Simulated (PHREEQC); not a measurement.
## Acid mine or pickling water: speciation

Synthetic water in mg/kgw, 25 °C, pH 3.98, pe 8.4:

```
constituent   mg/kgw
-----------  -------
Na               120
K            0.00918
Ca              34.4
Mg              13.3
Cl              85.3
S(6) as SO4      330
B              0.432
Li            0.0891
F             0.0165
Zn             0.142
Cu(2)          0.904
Al              16.6
```

Na is adjusted to close the charge balance.
Valence states are taken as typed.

Equilibrium calculation in PHREEQC: ion-association model, wateq4f.dat.

### Question
Give the saturation index SI = log(IAP/K) of Tenorite (CuO), Cu(OH)2 (Cu(OH)2), Gypsum (CaSO4:2H2O), Basaluminite (Al4(OH)10SO4), before anything precipitates. Which could form?

### Answer
Tenorite -4.78; Cu(OH)2 -5.80; Gypsum -1.53; Basaluminite -2.32. All of them are undersaturated. (pH 3.98.)

Real BF4- forms and hydrolyses slowly; the run takes it at equilibrium. Fluoro complexes past AlF4- and FeF3 are missing from the database.
